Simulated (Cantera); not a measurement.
## Premixed flame

A freely propagating, adiabatic, planar premixed flame of 6.37 % C2H6, 15.9 % O2, 77.7 % N2, unburnt at 525 K and 750 Torr; unity-Lewis-number transport, grid criteria slope 0.08 and curve 0.16, no radiation.

Computed with Cantera and GRI-Mech 3.0 (53 species, 325 reactions). Unity Lewis numbers drop preferential diffusion, which matters most where H2 and H carry the flame. Burning velocities carry a grid error of a few per cent, more on coarse grids.

| z (mm) | T (K) | u (m/s) | x C2H6 | x O2 | x H | x NO2 | x OH | x CO2 |
|---|---|---|---|---|---|---|---|---|
| -2.18 | 527 | 0.319 | 0.0636 | 0.159 | <1e-8 | 4.46e-8 | <1e-8 | 4.74e-5 |
| -1.45 | 537 | 0.325 | 0.0630 | 0.158 | <1e-8 | 2.67e-7 | <1e-8 | 0.000286 |
| -1.09 | 562 | 0.341 | 0.0615 | 0.155 | <1e-8 | 8.13e-7 | <1e-8 | 0.000888 |
| -0.726 | 683 | 0.419 | 0.0541 | 0.141 | <1e-8 | 3.15e-6 | <1e-8 | 0.00384 |
| -0.363 | 1100 | 0.697 | 0.0279 | 0.0910 | 7.36e-6 | 4.41e-6 | 3.68e-6 | 0.0144 |
| -0.182 | 1441 | 0.940 | 0.00864 | 0.0505 | 0.000194 | 5.80e-7 | 5.86e-5 | 0.0234 |
| 0 | 1756 | 1.17 | 0.000229 | 0.0154 | 0.00281 | <1e-8 | 0.000707 | 0.0333 |
| 0.182 | 1877 | 1.25 | 2.55e-7 | 0.00276 | 0.00633 | <1e-8 | 0.00161 | 0.0405 |
| 0.363 | 1904 | 1.27 | <1e-8 | 0.000623 | 0.00665 | <1e-8 | 0.00165 | 0.0438 |
| 0.726 | 1921 | 1.28 | <1e-8 | 0.000174 | 0.00548 | <1e-8 | 0.00134 | 0.0456 |
| 1.45 | 1936 | 1.29 | <1e-8 | 7.84e-5 | 0.00383 | <1e-8 | 0.000959 | 0.0458 |
| 2.90 | 1949 | 1.29 | <1e-8 | 2.94e-5 | 0.00233 | <1e-8 | 0.000597 | 0.0457 |
| 5.81 | 1957 | 1.30 | <1e-8 | 9.16e-6 | 0.00129 | <1e-8 | 0.000337 | 0.0455 |
x: mole fraction of selected species; z is measured from the peak of heat release.

| Property | Result |
|---|---|
| laminar burning velocity | 31.8 cm/s |
| thermal thickness | 0.726 mm |
| peak x(H) | 0.00674 |
| peak x(OH) | 0.00169 |
| grid points | 154 |
